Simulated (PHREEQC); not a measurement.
Predominance of Ca at 25 °C: total Ca 9e-06 mol/kgw, in an inert sodium salt; pH is set by adding NaOH or an inert acid, and the ionic strength runs from 0.0011 to 0.62 mol/kgw over the map. No CO2 enters from the air. The second axis is log10 of total P in mol/kgw; Ca is present as Ca, under 0.21 atm of O2. Solids allowed: Portlandite, Hydroxyapatite. Others were left out.  Each point names the form that holds most of the Ca.

All values are PHREEQC results (ion-association model, wateq4f.dat), not measurements.

```
log total P | pH from 4 to 13 in steps of 0.75
  -1.2 | A A A A D D C C C C C C C
  -1.7 | A A A A D D B B C C C C C
  -2.2 | A A A A A A B B B B C C B
  -2.7 | A A A A A A B B B B B B B
  -3.2 | A A A A A A A B B B B B B
  -3.7 | A A A A A A A B B B B B B
  -4.2 | A A A A A A A B B B B B B
  -4.7 | A A A A A A A A B B B B B
  -5.2 | A A A A A A A A A B B B B
  -5.7 | A A A A A A A A A A A A A
  -6.2 | A A A A A A A A A A A A A
  -6.7 | A A A A A A A A A A A A A
  -7.2 | A A A A A A A A A A A A A
```

Key: A = Ca+2, B = Hydroxyapatite (solid), C = CaPO4-, D = CaHPO4 (aq).

Phases and species missing from the database can't appear, and slow reactions may keep a real system off this map. H3PO4, which wateq4f.dat lacks, is added to it with the constant of phreeqc.dat.
